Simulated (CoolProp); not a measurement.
Saturation properties of CF3OCH3 (HFE-143m).

Computed with CoolProp (reference Helmholtz-energy equation of state, Akasaka 2012).

```tsv
T (K)	p (bar)	enthalpy of vaporisation (kJ/kg)	vapour Z
296.4	5.455	179.4	0.8496
301.6	6.345	174.8	0.8339
306.8	7.340	170.0	0.8172
312	8.447	165.0	0.7993
317.2	9.675	159.7	0.7803
322.3	11.00	154.2	0.7604
327.5	12.49	148.3	0.7388
332.7	14.13	142.0	0.7157
337.9	15.92	135.3	0.6908
343.1	17.88	128.0	0.6640
348.3	20.02	120.0	0.6348
353.4	22.29	111.4	0.6033
358.6	24.82	101.4	0.5674
363.8	27.56	89.78	0.5260
369	30.56	75.38	0.4756
```

It boils at 249.6 K under 1 atm.
